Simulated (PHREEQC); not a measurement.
PHREEQC input (ion-association model, wateq4f.dat):

```
SOLUTION 1
  temp 25
  units mmol/kgw
  pH 7 charge
  Cl 1.1
  S(6) 0.03
  Cu(2) 0.03
END
```

Output (species under 1e-10 mol/kgw left out):

```
Initial solution 1.

-----------------------------Solution composition------------------------------

	Elements           Molality       Moles

	Cl                1.100e-03   1.100e-03
	Cu(2)             3.000e-05   3.000e-05
	S(6)              3.000e-05   3.000e-05

----------------------------Description of solution----------------------------

                                       pH  =   2.976      Charge balance
                                       pe  =   4.000
                        Activity of water  =   1.000
                 Ionic strength (mol/kgw)  =   1.214e-03
                       Mass of water (kg)  =   1.000e+00
                 Total alkalinity (eq/kg)  =  -1.100e-03
                       Temperature (°C)  =  25.00
                  Electrical balance (eq)  =   5.285e-19
 Percent error, 100*(Cat-|An|)/(Cat+|An|)  =   0.00
                               Iterations  =  10
                                  Total H  = 1.110135e+02
                                  Total O  = 5.550634e+01

----------------------------Distribution of species----------------------------

                                               Log       Log       Log    mole V
   Species          Molality    Activity  Molality  Activity     Gamma  cm³/mol

   H+              1.097e-03   1.058e-03    -2.960    -2.976    -0.016      0.00
   H2O             5.551e+01   1.000e+00     1.744    -0.000     0.000     18.07
Cl            1.100e-03
   Cl-             1.100e-03   1.058e-03    -2.959    -2.976    -0.017     (0)
   CuCl+           7.568e-08   7.278e-08    -7.121    -7.138    -0.017     (0)
Cu(2)         3.000e-05
   Cu+2            2.980e-05   2.557e-05    -4.526    -4.592    -0.067     (0)
   CuSO4           1.224e-07   1.224e-07    -6.912    -6.912     0.000     (0)
   CuCl+           7.568e-08   7.278e-08    -7.121    -7.138    -0.017     (0)
   CuOH+           2.514e-10   2.418e-10    -9.600    -9.617    -0.017     (0)
S(6)          3.000e-05
   SO4-2           2.737e-05   2.344e-05    -4.563    -4.630    -0.067     (0)
   HSO4-           2.506e-06   2.410e-06    -5.601    -5.618    -0.017     (0)
   CuSO4           1.224e-07   1.224e-07    -6.912    -6.912     0.000     (0)

------------------------------Saturation indices-------------------------------

  Phase               SI** log IAP   log K(298 K,   1 atm)

  Antlerite       -14.79     -6.50    8.29  Cu3(OH)4SO4
  Atacamite       -10.57     -3.23    7.34  Cu2(OH)3Cl
  Brochantite     -20.48     -5.14   15.34  Cu4(OH)6SO4
  Chalcanthite     -6.58     -9.22   -2.64  CuSO4:5H2O
  Cu(OH)2          -7.28      1.36    8.64  Cu(OH)2
  CuOCuSO4        -19.39     -7.86   11.53  CuO:CuSO4
  CuSO4           -12.23     -9.22    3.01  CuSO4
  H2(g)           -13.95    -17.10   -3.15  H2
  H2O(g)           -1.51     -0.00    1.51  H2O
  Langite         -21.93     -5.14   16.79  Cu4(OH)6SO4:H2O
  Melanothallite  -14.27    -10.54    3.73  CuCl2
  O2(g)           -55.28    -58.18   -2.89  O2
  Tenorite         -6.26      1.36    7.62  CuO

**For a gas, SI = log10(fugacity). Fugacity = pressure * phi / 1 atm.
  For ideal gases, phi = 1.
```

Precipitation was switched off in this run. Rows of some solids may be left out of the saturation table. The pe isn't typed and stays at its default of 4, so the indices of metals, sulfur and redox gases mean little.
